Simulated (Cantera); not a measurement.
Input (Python, Cantera) and output of one run.

```python
import numpy as np
import cantera as ct

gas_names = """
    AL ALCL ALCL2 ALCL3 ALH ALO ALOCL ALOH ALO2 ALO2H AL2 AL2CL6 AL2O AL2O2 CL CLO CL2 H HALO HCL HOCL
    HO2 H2 H2O H2O2 O OH O2 O3
""".split()
cond_names = """
    AL(cr) AL(L) ALCL3(s) ALCL3(L) AL2O3(a) AL2O3(L) H2O(s) H2O(L)
""".split()


# ... load() reads the species with a 1 bar reference pressure and builds the phases ...
atoms = {
    'Al2O3': {'AL': 2, 'O': 3},
    'Cl2': {'CL': 2},
    'H2': {'H': 2},
}
top_T = {}  # K; cautious upper limits of use, not melting points


# ... equilibrate(T, P, feed) seeds the gas with the atoms and calls Mixture.equilibrate('TP', solver="vcs", rtol=1e-11, max_steps=5000) ...
results = []
feed = {'Al2O3': 1, 'Cl2': 46, 'H2': 4.7}  # mol
for P in [1, 6.8, 46, 320, 2200, 15000, 100000]:
    for T in [723, 823, 923, 1023, 1123, 1223, 1323, 1423, 1523, 1623, 1723, 1823, 1923]:
        mix = equilibrate(T, P, feed)
        results.append((T, P, feed, dict(zip(mix.species_names, mix.species_moles))))

for T, P, feed, n in results:
    print(f"{T:7g} {P:10.4g}  " + (" + ".join(c for c in cond_names if n.get(c, 0) > 1e-12) or "gas only"))
```

Output:

```
    723          1  AL2O3(a)
    823          1  AL2O3(a)
    923          1  AL2O3(a)
   1023          1  AL2O3(a)
   1123          1  AL2O3(a)
   1223          1  AL2O3(a)
   1323          1  AL2O3(a)
   1423          1  AL2O3(a)
   1523          1  AL2O3(a)
   1623          1  AL2O3(a)
   1723          1  AL2O3(a)
   1823          1  AL2O3(a)
   1923          1  AL2O3(a)
    723        6.8  AL2O3(a)
    823        6.8  AL2O3(a)
    923        6.8  AL2O3(a)
   1023        6.8  AL2O3(a)
   1123        6.8  AL2O3(a)
   1223        6.8  AL2O3(a)
   1323        6.8  AL2O3(a)
   1423        6.8  AL2O3(a)
   1523        6.8  AL2O3(a)
   1623        6.8  AL2O3(a)
   1723        6.8  AL2O3(a)
   1823        6.8  AL2O3(a)
   1923        6.8  AL2O3(a)
    723         46  AL2O3(a)
    823         46  AL2O3(a)
    923         46  AL2O3(a)
   1023         46  AL2O3(a)
   1123         46  AL2O3(a)
   1223         46  AL2O3(a)
   1323         46  AL2O3(a)
   1423         46  AL2O3(a)
   1523         46  AL2O3(a)
   1623         46  AL2O3(a)
   1723         46  AL2O3(a)
   1823         46  AL2O3(a)
   1923         46  AL2O3(a)
    723        320  AL2O3(a)
    823        320  AL2O3(a)
    923        320  AL2O3(a)
   1023        320  AL2O3(a)
   1123        320  AL2O3(a)
   1223        320  AL2O3(a)
   1323        320  AL2O3(a)
   1423        320  AL2O3(a)
   1523        320  AL2O3(a)
   1623        320  AL2O3(a)
   1723        320  AL2O3(a)
   1823        320  AL2O3(a)
   1923        320  AL2O3(a)
    723       2200  AL2O3(a)
    823       2200  AL2O3(a)
    923       2200  AL2O3(a)
   1023       2200  AL2O3(a)
   1123       2200  AL2O3(a)
   1223       2200  AL2O3(a)
   1323       2200  AL2O3(a)
   1423       2200  AL2O3(a)
   1523       2200  AL2O3(a)
   1623       2200  AL2O3(a)
   1723       2200  AL2O3(a)
   1823       2200  AL2O3(a)
   1923       2200  AL2O3(a)
    723    1.5e+04  AL2O3(a)
    823    1.5e+04  AL2O3(a)
    923    1.5e+04  AL2O3(a)
   1023    1.5e+04  AL2O3(a)
   1123    1.5e+04  AL2O3(a)
   1223    1.5e+04  AL2O3(a)
   1323    1.5e+04  AL2O3(a)
   1423    1.5e+04  AL2O3(a)
   1523    1.5e+04  AL2O3(a)
   1623    1.5e+04  AL2O3(a)
   1723    1.5e+04  gas only
   1823    1.5e+04  gas only
   1923    1.5e+04  gas only
    723      1e+05  AL2O3(a)
    823      1e+05  AL2O3(a)
    923      1e+05  AL2O3(a)
   1023      1e+05  AL2O3(a)
   1123      1e+05  AL2O3(a)
   1223      1e+05  AL2O3(a)
   1323      1e+05  AL2O3(a)
   1423      1e+05  AL2O3(a)
   1523      1e+05  AL2O3(a)
   1623      1e+05  AL2O3(a)
   1723      1e+05  AL2O3(a)
   1823      1e+05  gas only
   1923      1e+05  gas only
```

Cantera equilibrium calculation (NASA polynomials, part measured and part estimated; ideal gas, pure solids and liquids). The tables' values for AlCl2 are old estimates. Condensed phases not in the tables: AlOCl.
